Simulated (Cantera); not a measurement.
# Adiabatic ignition

An adiabatic, constant-volume homogeneous reactor starts with 12.8 % CH4, 18.3 % O2, 68.8 % N2, equivalence ratio 1.4, at 1125 K and 0.260 bar.

Cantera simulation using GRI-Mech 3.0 (53 species, 325 reactions); the numbers are that mechanism's predictions, not measurements.

```
t (s)     T (K)  P (bar)  x CH4   x O2    x H2O2    x C2H2   x CH2CO
--------  -----  -------  -----  -----  --------  --------  --------
6.00e-6    1125    0.260  0.128  0.183    <1e-12    <1e-12    <1e-12
1.28e-5    1125    0.260  0.128  0.183    <1e-12    <1e-12    <1e-12
2.72e-5    1125    0.260  0.128  0.183  2.35e-12    <1e-12    <1e-12
5.79e-5    1125    0.260  0.128  0.183  1.06e-11    <1e-12    <1e-12
0.000123   1125    0.260  0.128  0.183  4.78e-11    <1e-12    <1e-12
0.000262   1125    0.260  0.128  0.183  2.10e-10    <1e-12    <1e-12
0.000558   1125    0.260  0.128  0.183  9.04e-10    <1e-12    <1e-12
0.00119    1125    0.260  0.128  0.183   3.69e-9    <1e-12    <1e-12
0.00253    1125    0.260  0.128  0.183   1.34e-8    <1e-12    <1e-12
0.00538    1125    0.260  0.128  0.183   3.92e-8    <1e-12    <1e-12
0.0114     1125    0.260  0.128  0.183   7.28e-8    <1e-12    <1e-12
0.0244     1125    0.260  0.128  0.183   6.86e-8    <1e-12  6.67e-12
0.0519     1125    0.260  0.128  0.183   9.44e-8  1.34e-11  1.45e-10
0.110      1126    0.260  0.128  0.183   1.85e-7  1.58e-10   1.82e-9
0.235      1129    0.261  0.128  0.183   5.39e-7   2.65e-9   3.36e-8
0.500      1311    0.306  0.104  0.162   2.55e-5   1.12e-5  0.000108
```
x: mole fraction; the columns are a selection and need not sum to one.

Adiabatic equilibrium, at 2710 K, not reached in this time: CH4 <1e-12, O2 0.00258, H2O2 7.24e-8, C2H2 <1e-12, CH2CO <1e-12 (gas phase only).
